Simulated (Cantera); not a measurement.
Equilibrium for thermal oxidation and active oxidation of silicon: Si + O2 + N2

Input: 1 mol Si, 0.79 mol O2, 170 mol N2.

Method: chemical equilibrium by Gibbs-energy minimisation in Cantera with the NASA 1993 tables (ideal gas, pure condensed phases). Candidate condensed phases: Si, SiO2, Si2N2O, Si3N4; 16 gas species. N2 is the only nitrogen source here; it is nearly inert below about 1500 K, so the nitride shown seldom forms there in practice. Mutual solubility and eutectic melting of coexisting phases are not modelled. The tables hold silica as quartz up to 1696 K and as liquid above; real silica turns to tridymite and cristobalite and melts near 1996 K. Equilibrium is a limit: real reactors are often held back by kinetics, nucleation or transport.

Q: Map the stable condensed phases over T = 1023, 1098, 1173, 1248, 1323, 1398, 1473, 1548, 1623, 1698 K and P in Pa = 0.10, 1, 10, 100, 1000, 10000, 100000, 1000000.

A: 
```
T in K \ P in Pa
            0.10       1      10     100    1000   10000  100000 1000000
   1698        A       B       B       B       B       B       C       C
   1623        A       B       B       B       B       C       C       C
   1548        B       B       B       B       B       C       C       C
   1473        B       B       B       B       C       C       C       C
   1398        B       B       B       C       C       C       C       C
   1323        B       B       C       C       C       C       C       C
   1248        B       B       C       C       C       C       C       C
   1173        B       C       C       C       C       C       C       C
   1098        C       C       C       C       C       C       C       C
   1023        C       C       C       C       C       C       C       C
```
A: gas only; B: SiO2; C: SiO2 + Si2N2O.
